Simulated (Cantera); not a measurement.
Input (Python, Cantera) and output of one run.

```python
import numpy as np
import cantera as ct

gas_names = """
    C CN CO CO2 C2 CCN CNC C2N2 C2O C3 C3O2 C4 C4N2 C5 N NCO NO NO2 NO3 N2 N2O O O2 O3 Ti TiO TiO2
""".split()
cond_names = """
    C(gr) Ti(a) Ti(b) Ti(L) TiC(s) TiC(L) TiN(s) TiN(L) TiO(a) TiO(b) TiO(L) TiO2(ru) TiO2(L) Ti2O3(a)
    Ti2O3(b) Ti2O3(L) Ti3O5(a) Ti3O5(b) Ti3O5(L) Ti4O7(s) Ti4O7(L)
""".split()


def load(file, names, dense=False):
    # The tables refer to 1 bar. Condensed volumes are neglected.
    table = {s.name: s for s in ct.Species.list_from_file(file)}
    out = []
    for n in names:
        d = dict(table[n].input_data)
        d["thermo"] = dict(d["thermo"], **{"reference-pressure": 1e5})
        if dense:
            d["equation-of-state"] = {"model": "constant-volume", "density": "1e6 g/cm^3"}
        out.append(ct.Species.from_dict(d))
    return out


gas = ct.Solution(thermo="ideal-gas", species=load("nasa_gas.yaml", gas_names))
cond = {s.name: ct.Solution(thermo="fixed-stoichiometry", species=[s], name=s.name)
        for s in load("nasa_condensed.yaml", cond_names, dense=True)}
atoms = {
    'Ti': {'Ti': 1},
    'CO': {'C': 1, 'O': 1},
    'N2': {'N': 2},
}
top_T = {'C(gr)': 4500}  # K; cautious upper limits of use, not melting points


def equilibrate(T, P, feed):
    n = {}
    for name, mol in feed.items():
        for a, k in atoms[name].items():
            n[a] = n.get(a, 0.0) + k * mol
    gas.TPX = T, P, n
    mass = sum(n.values()) * gas.mean_molecular_weight
    gas.equilibrate("TP")
    valid = [c for c in cond.values() if c.min_temp <= T <= top_T.get(c.name, c.max_temp)]
    mix = ct.Mixture([(gas, mass / gas.mean_molecular_weight)] + [(c, 0.0) for c in valid])
    mix.T, mix.P = T, P
    mix.equilibrate("TP", solver="vcs", rtol=1e-11, max_steps=5000)
    return mix


results = []
feed = {'Ti': 1, 'CO': 18, 'N2': 20}  # mol
P = 2000000  # Pa
for T in [1223, 1298, 1373, 1448, 1523, 1598, 1673, 1748, 1823]:
    mix = equilibrate(T, P, feed)
    results.append((T, P, feed, dict(zip(mix.species_names, mix.species_moles))))

top = {s: max(r[3][s] / sum(r[3][g] for g in gas_names) for r in results) for s in gas_names}
cols = sorted((s for s in top if top[s] > 0.0001), key=lambda s: -top[s])[:7]
seen = [c for c in cond_names if any(r[3].get(c, 0) > 1e-12 for r in results)]
print("log10 of partial pressures in bar; condensed amounts in mol")
print(f"{'T/K':>10s}" + "".join(f"{s[:9]:>10s}" for s in cols + seen))
for T, P, feed, n in results:
    ng = sum(n[g] for g in gas_names)
    print(f"{T:10.4g}" + "".join(f"{np.log10(max(n[s] / ng * P / 1e5, 1e-99)):10.3f}" for s in cols)
          + "".join(f"{n.get(c, 0):10.4g}" for c in seen))
```

Result:

```
log10 of partial pressures in bar; condensed amounts in mol
       T/K        N2        CO       CO2     C(gr)    TiN(s)  TiO2(ru)  Ti3O5(b)  Ti4O7(s)
      1223     1.063     0.883    -0.095      3.39         0         1         0         0
      1298     1.054     0.920    -0.436     2.648         0         1         0         0
      1373     1.049     0.936    -0.772     2.302         0         1         0         0
      1448     1.048     0.943    -1.086     2.147         0         1         0         0
      1523     1.044     0.949    -1.366     1.828         0         0         0      0.25
      1598     1.042     0.952    -1.626      1.71         0         0    0.3333         0
      1673     1.042     0.953    -1.864     1.692         0         0    0.3333         0
      1748     1.017     0.982    -2.024   0.01773         1         0         0         0
      1823     1.017     0.982    -2.222   0.01122         1         0         0         0
```

These are equilibrium values from Cantera (NASA tables, ideal gas, pure condensed phases), not measurements of a reactor. TiN: taken at fixed stoichiometry. Condensed phases not in the tables: Magnéli phases beyond Ti4O7.
